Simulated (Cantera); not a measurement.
Input (Python, Cantera) and output of one run.

```python
import numpy as np
import cantera as ct

gas_names = """
    H HNO HNO2 HNO3 HO2 H2 H2O H2O2 N NH NH2 NH3 NH2OH NO NO2 NO3 N2 N2H2 N2H4 N2O O OH O2 O3 Si SiH
    SiH2 SiH3 SiH4 SiN SiO SiO2 Si2 Si2N Si3
""".split()
cond_names = """
    H2O(s) H2O(L) Si(cr) Si(L) SiO2(Lqz) SiO2(hqz) SiO2(L) Si2N2O(s) Si3N4(a)
""".split()


# ... load() reads the species with a 1 bar reference pressure and builds the phases ...
atoms = {
    'Si3N4': {'Si': 3, 'N': 4},
    'O2': {'O': 2},
    'H2': {'H': 2},
}
top_T = {'Si2N2O(s)': 2100, 'Si3N4(a)': 2400}  # K; cautious upper limits of use, not melting points


# ... equilibrate(T, P, feed) seeds the gas with the atoms and calls Mixture.equilibrate('TP', solver="vcs", rtol=1e-11, max_steps=5000) ...
results = []
P = 1000  # Pa
for T in [1348, 1398, 1448, 1498, 1548, 1598, 1648, 1698, 1748, 1798, 1848, 1898, 1948, 1998]:
    for m in [0.12, 0.18, 0.27, 0.4, 0.6, 0.9, 1.3, 2]:
        feed = {'Si3N4': 1, 'O2': m, 'H2': 440}  # mol
        mix = equilibrate(T, P, feed)
        results.append((T, P, feed, dict(zip(mix.species_names, mix.species_moles))))

for T, P, feed, n in results:
    print(f"{T:7g} {feed['O2']:10.4g}  " + (" + ".join(c for c in cond_names if n.get(c, 0) > 1e-12) or "gas only"))
```

It prints:

```
   1348       0.12  Si2N2O(s) + Si3N4(a)
   1348       0.18  Si2N2O(s) + Si3N4(a)
   1348       0.27  Si2N2O(s) + Si3N4(a)
   1348        0.4  Si2N2O(s) + Si3N4(a)
   1348        0.6  Si2N2O(s) + Si3N4(a)
   1348        0.9  SiO2(hqz) + Si2N2O(s)
   1348        1.3  SiO2(hqz) + Si2N2O(s)
   1348          2  SiO2(hqz) + Si2N2O(s)
   1398       0.12  Si(cr) + Si2N2O(s) + Si3N4(a)
   1398       0.18  Si(cr) + Si2N2O(s) + Si3N4(a)
   1398       0.27  Si(cr) + Si2N2O(s) + Si3N4(a)
   1398        0.4  Si2N2O(s) + Si3N4(a)
   1398        0.6  Si2N2O(s) + Si3N4(a)
   1398        0.9  SiO2(hqz) + Si2N2O(s)
   1398        1.3  SiO2(hqz) + Si2N2O(s)
   1398          2  SiO2(hqz) + Si2N2O(s)
   1448       0.12  Si(cr) + Si2N2O(s) + Si3N4(a)
   1448       0.18  Si(cr) + Si2N2O(s) + Si3N4(a)
   1448       0.27  Si(cr) + Si2N2O(s) + Si3N4(a)
   1448        0.4  Si(cr) + Si2N2O(s) + Si3N4(a)
   1448        0.6  Si(cr) + Si2N2O(s) + Si3N4(a)
   1448        0.9  Si2N2O(s)
   1448        1.3  SiO2(hqz) + Si2N2O(s)
   1448          2  SiO2(hqz) + Si2N2O(s)
   1498       0.12  Si(cr) + Si2N2O(s)
   1498       0.18  Si(cr) + Si2N2O(s)
   1498       0.27  Si(cr) + Si2N2O(s)
   1498        0.4  Si(cr) + Si2N2O(s)
   1498        0.6  Si(cr) + Si2N2O(s)
   1498        0.9  Si2N2O(s)
   1498        1.3  Si2N2O(s)
   1498          2  SiO2(hqz)
   1548       0.12  Si(cr)
   1548       0.18  Si(cr) + Si2N2O(s)
   1548       0.27  Si(cr) + Si2N2O(s)
   1548        0.4  Si(cr) + Si2N2O(s)
   1548        0.6  Si(cr) + Si2N2O(s)
   1548        0.9  Si(cr) + Si2N2O(s)
   1548        1.3  Si2N2O(s)
   1548          2  SiO2(hqz)
   1598       0.12  Si(cr)
   1598       0.18  Si(cr)
   1598       0.27  Si(cr)
   1598        0.4  Si(cr)
   1598        0.6  Si(cr)
   1598        0.9  Si(cr)
   1598        1.3  Si(cr) + Si2N2O(s)
   1598          2  SiO2(hqz)
   1648       0.12  Si(cr)
   1648       0.18  Si(cr)
   1648       0.27  Si(cr)
   1648        0.4  Si(cr)
   1648        0.6  Si(cr)
   1648        0.9  Si(cr)
   1648        1.3  Si(cr)
   1648          2  SiO2(hqz)
   1698       0.12  Si(L)
   1698       0.18  Si(L)
   1698       0.27  Si(L)
   1698        0.4  Si(L)
   1698        0.6  Si(L)
   1698        0.9  Si(L)
   1698        1.3  Si(L)
   1698          2  gas only
   1748       0.12  Si(L)
   1748       0.18  Si(L)
   1748       0.27  Si(L)
   1748        0.4  Si(L)
   1748        0.6  Si(L)
   1748        0.9  Si(L)
   1748        1.3  Si(L)
   1748          2  gas only
   1798       0.12  Si(L)
   1798       0.18  Si(L)
   1798       0.27  Si(L)
   1798        0.4  Si(L)
   1798        0.6  Si(L)
   1798        0.9  Si(L)
   1798        1.3  Si(L)
   1798          2  gas only
   1848       0.12  Si(L)
   1848       0.18  Si(L)
   1848       0.27  Si(L)
   1848        0.4  Si(L)
   1848        0.6  Si(L)
   1848        0.9  Si(L)
   1848        1.3  Si(L)
   1848          2  gas only
   1898       0.12  Si(L)
   1898       0.18  Si(L)
   1898       0.27  Si(L)
   1898        0.4  Si(L)
   1898        0.6  Si(L)
   1898        0.9  Si(L)
   1898        1.3  gas only
   1898          2  gas only
   1948       0.12  Si(L)
   1948       0.18  Si(L)
   1948       0.27  Si(L)
   1948        0.4  Si(L)
   1948        0.6  Si(L)
   1948        0.9  Si(L)
   1948        1.3  gas only
   1948          2  gas only
   1998       0.12  Si(L)
   1998       0.18  Si(L)
   1998       0.27  Si(L)
   1998        0.4  Si(L)
   1998        0.6  gas only
   1998        0.9  gas only
   1998        1.3  gas only
   1998          2  gas only
```

Cantera equilibrium calculation (NASA polynomials, part measured and part estimated; ideal gas, pure solids and liquids). Mutual solubility and eutectic melting of coexisting phases are not modelled. The tables hold silica as quartz up to 1696 K and as liquid above; real silica turns to tridymite and cristobalite and melts near 1996 K.
